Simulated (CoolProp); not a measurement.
A single-stage vapour-compression cycle with diethyl ether: evaporating at 307.15 K (dew point), condensing at 329.15 K (bubble point), superheat 8 K, subcooling 8 K, compressor efficiency 0.7, no pressure losses. Each further row changes one setting.

Computed with CoolProp (reference Helmholtz-energy equation of state, Thol 2014).

```csv
case,cooling COP,pressure ratio,discharge temperature (K),refrigerating effect (kJ/kg),volumetric capacity (kJ/m³)
as stated,9.55,2.06,338.0,339,997
evaporating temperature 312.15 K,12.8,1.73,337.6,347,1200
condensing temperature 324.15 K,12.6,1.77,333.1,351,1030
subcooling 13 K,9.89,2.06,338.0,351,1030
superheat 18 K,9.68,2.06,348.1,357,1010
compressor efficiency 0.6,8.19,2.06,341.2,339,997
```
